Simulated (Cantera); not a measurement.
Standard-state values (1 bar) from the NASA 1993 polynomials, evaluated with Cantera. Values are per mole of reaction as written; species without (g) are pure solids or liquids, kept so even where they would boil at 1 bar.

3 Li2O → O3(g) + 6 Li(g), with ΔH° = 2893.7 kJ and ΔS° = 957.9 J/K at 300 K.

Q: How far is the shortcut ΔG° ≈ ΔH°(300 K) − T·ΔS°(300 K) from the full temperature-dependent value at 648, 848, 1048, 1248, 1448, 1648, 1848, 2048, 2248, 2448, 2648 K?

A: 
```tsv
T (K)	shortcut (kJ)	full (kJ)	difference (kJ)	difference in log10 K	condensed phases
648	2273.0	2276.0	-3.0	0.25	Li2O(s)
848	2081.4	2090.3	-8.9	0.55	Li2O(s)
1048	1889.8	1906.4	-16.6	0.83	Li2O(s)
1248	1698.2	1726.9	-28.6	1.20	Li2O(s)
1448	1506.7	1550.4	-43.8	1.58	Li2O(s)
1648	1315.1	1376.8	-61.8	1.96	Li2O(s)
1848	1123.5	1206.4	-82.9	2.34	Li2O(l)
2048	931.9	1056.8	-124.9	3.19	Li2O(l)
2248	740.3	909.4	-169.1	3.93	Li2O(l)
2448	548.8	763.8	-215.0	4.59	Li2O(l)
2648	357.2	619.7	-262.6	5.18	Li2O(l)
```
The shortcut ignores heat capacities and the phase changes listed.
